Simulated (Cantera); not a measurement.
Input (Python, Cantera) and output of one run.

```python
import numpy as np
import cantera as ct

gas_names = [...]  # 109 gases of nasa_gas.yaml made of C, Cl, H, Si
cond_names = """
    C(gr) C6H6(L) C7H8(L) C8H18(L),n-octa Si(cr) Si(L) SiC(b)
""".split()


# ... load() reads the species with a 1 bar reference pressure and builds the phases ...
atoms = {
    'SiCl4': {'Si': 1, 'CL': 4},
    'C3H8': {'C': 3, 'H': 8},
    'H2': {'H': 2},
}
top_T = {'C(gr)': 4500, 'SiC(b)': 3050}  # K; cautious upper limits of use, not melting points


# ... equilibrate(T, P, feed) seeds the gas with the atoms and calls Mixture.equilibrate('TP', solver="vcs", rtol=1e-11, max_steps=5000) ...
results = []
P = 700  # Pa
for T in [1123, 1223, 1323, 1423, 1523, 1623, 1723, 1823, 1923, 2023, 2123, 2223, 2323, 2423]:
    for m in [0.037, 0.045, 0.055, 0.068, 0.083, 0.1, 0.12, 0.15]:
        feed = {'SiCl4': 1, 'C3H8': m, 'H2': 150}  # mol
        mix = equilibrate(T, P, feed)
        results.append((T, P, feed, dict(zip(mix.species_names, mix.species_moles))))

for T, P, feed, n in results:
    print(f"{T:7g} {feed['C3H8']:10.4g}  " + (" + ".join(c for c in cond_names if n.get(c, 0) > 1e-12) or "gas only"))
```

It prints:

```
   1123      0.037  Si(cr) + SiC(b)
   1123      0.045  Si(cr) + SiC(b)
   1123      0.055  Si(cr) + SiC(b)
   1123      0.068  Si(cr) + SiC(b)
   1123      0.083  Si(cr) + SiC(b)
   1123        0.1  Si(cr) + SiC(b)
   1123       0.12  Si(cr) + SiC(b)
   1123       0.15  Si(cr) + SiC(b)
   1223      0.037  Si(cr) + SiC(b)
   1223      0.045  Si(cr) + SiC(b)
   1223      0.055  Si(cr) + SiC(b)
   1223      0.068  Si(cr) + SiC(b)
   1223      0.083  Si(cr) + SiC(b)
   1223        0.1  Si(cr) + SiC(b)
   1223       0.12  Si(cr) + SiC(b)
   1223       0.15  Si(cr) + SiC(b)
   1323      0.037  Si(cr) + SiC(b)
   1323      0.045  Si(cr) + SiC(b)
   1323      0.055  Si(cr) + SiC(b)
   1323      0.068  Si(cr) + SiC(b)
   1323      0.083  Si(cr) + SiC(b)
   1323        0.1  Si(cr) + SiC(b)
   1323       0.12  Si(cr) + SiC(b)
   1323       0.15  Si(cr) + SiC(b)
   1423      0.037  Si(cr) + SiC(b)
   1423      0.045  Si(cr) + SiC(b)
   1423      0.055  Si(cr) + SiC(b)
   1423      0.068  Si(cr) + SiC(b)
   1423      0.083  Si(cr) + SiC(b)
   1423        0.1  Si(cr) + SiC(b)
   1423       0.12  Si(cr) + SiC(b)
   1423       0.15  Si(cr) + SiC(b)
   1523      0.037  Si(cr) + SiC(b)
   1523      0.045  Si(cr) + SiC(b)
   1523      0.055  Si(cr) + SiC(b)
   1523      0.068  Si(cr) + SiC(b)
   1523      0.083  Si(cr) + SiC(b)
   1523        0.1  Si(cr) + SiC(b)
   1523       0.12  Si(cr) + SiC(b)
   1523       0.15  Si(cr) + SiC(b)
   1623      0.037  Si(cr) + SiC(b)
   1623      0.045  Si(cr) + SiC(b)
   1623      0.055  Si(cr) + SiC(b)
   1623      0.068  Si(cr) + SiC(b)
   1623      0.083  Si(cr) + SiC(b)
   1623        0.1  Si(cr) + SiC(b)
   1623       0.12  Si(cr) + SiC(b)
   1623       0.15  Si(cr) + SiC(b)
   1723      0.037  Si(L) + SiC(b)
   1723      0.045  Si(L) + SiC(b)
   1723      0.055  Si(L) + SiC(b)
   1723      0.068  Si(L) + SiC(b)
   1723      0.083  Si(L) + SiC(b)
   1723        0.1  Si(L) + SiC(b)
   1723       0.12  Si(L) + SiC(b)
   1723       0.15  Si(L) + SiC(b)
   1823      0.037  Si(L) + SiC(b)
   1823      0.045  Si(L) + SiC(b)
   1823      0.055  Si(L) + SiC(b)
   1823      0.068  Si(L) + SiC(b)
   1823      0.083  Si(L) + SiC(b)
   1823        0.1  Si(L) + SiC(b)
   1823       0.12  Si(L) + SiC(b)
   1823       0.15  Si(L) + SiC(b)
   1923      0.037  Si(L) + SiC(b)
   1923      0.045  Si(L) + SiC(b)
   1923      0.055  Si(L) + SiC(b)
   1923      0.068  Si(L) + SiC(b)
   1923      0.083  Si(L) + SiC(b)
   1923        0.1  Si(L) + SiC(b)
   1923       0.12  SiC(b)
   1923       0.15  SiC(b)
   2023      0.037  SiC(b)
   2023      0.045  SiC(b)
   2023      0.055  SiC(b)
   2023      0.068  SiC(b)
   2023      0.083  SiC(b)
   2023        0.1  SiC(b)
   2023       0.12  SiC(b)
   2023       0.15  SiC(b)
   2123      0.037  gas only
   2123      0.045  SiC(b)
   2123      0.055  SiC(b)
   2123      0.068  SiC(b)
   2123      0.083  SiC(b)
   2123        0.1  SiC(b)
   2123       0.12  SiC(b)
   2123       0.15  SiC(b)
   2223      0.037  gas only
   2223      0.045  gas only
   2223      0.055  gas only
   2223      0.068  gas only
   2223      0.083  gas only
   2223        0.1  gas only
   2223       0.12  gas only
   2223       0.15  gas only
   2323      0.037  gas only
   2323      0.045  gas only
   2323      0.055  gas only
   2323      0.068  gas only
   2323      0.083  gas only
   2323        0.1  gas only
   2323       0.12  gas only
   2323       0.15  gas only
   2423      0.037  gas only
   2423      0.045  gas only
   2423      0.055  gas only
   2423      0.068  gas only
   2423      0.083  gas only
   2423        0.1  gas only
   2423       0.12  gas only
   2423       0.15  gas only
```

These are equilibrium values from Cantera (NASA tables, ideal gas, pure condensed phases), not measurements of a reactor. Mutual solubility and eutectic melting of coexisting phases are not modelled. The tables' values for SiCl3 are old estimates.
